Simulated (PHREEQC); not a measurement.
Make-up at 25 °C: 0.035 mol SrCl2, 0.0084 mol Na2SO4 and 0.14 mol NaCl per kg of water. Closed to the air; pH follows from the charge balance.

Model: ion-association model, wateq4f.dat, run in PHREEQC.

Q: The ionic strength comes out as 0.259 mol/kgw. What activity coefficients do SO4-2, NaSO4-, Sr+2, Na+, Cl- get?

A: SO4-2 0.27, NaSO4- 0.73, Sr+2 0.30, Na+ 0.73, Cl- 0.69.

This is a speciation only: nothing precipitates in the calculation. Saturation is exceeded, for instance for Celestite; the values hold only as long as no solid forms.
